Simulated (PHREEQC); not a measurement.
0.028 g of hydrous ferric oxide (600 m²/g; 0.2 weak and 0.005 strong sites per Fe, Dzombak-Morel constants, diffuse double layer) in 1 kg of water with 0.05 mol/kgw of an inert sodium salt and 9.6e-05 mol BaCl2 and 2.8e-05 mol MgCl2, at 25 °C; the pH is set by adding NaOH or the inert anion's acid. Oxygen is held at 0.21 atm. The system is closed to CO2. No solid was allowed to form.

Base run: PHREEQC, ion-association model, wateq4f.dat. Each further column changes one thing. The table gives Ba sorbed (%).

```csv
pH,base,no electrostatic term (-no_edl),background salt from 0.05 to 0.005 mol/kgw,oxide from 0.028 to 0.14 g/kgw,9.9e-06 mol/kgw Ag2SO4 added
4,0.0,0.0,0.0,0.0,0.0
5,0.0,0.1,0.0,0.0,0.0
5.5,0.0,0.3,0.0,0.0,0.0
6.5,0.0,1.0,0.0,0.2,0.0
7,0.2,1.3,0.2,0.9,0.1
8,1.3,1.5,1.4,6.6,0.4
9,1.8,1.5,1.8,9.9,0.6
9.5,2.1,1.3,2.2,18.4,0.7
10.5,3.3,0.5,3.9,64.5,1.5
11,3.8,0.3,4.7,80.4,1.9
12,5.0,0.2,6.2,89.5,3.4
```

In at least one series the solution becomes supersaturated in solids that the run did not let form, among them Brucite.
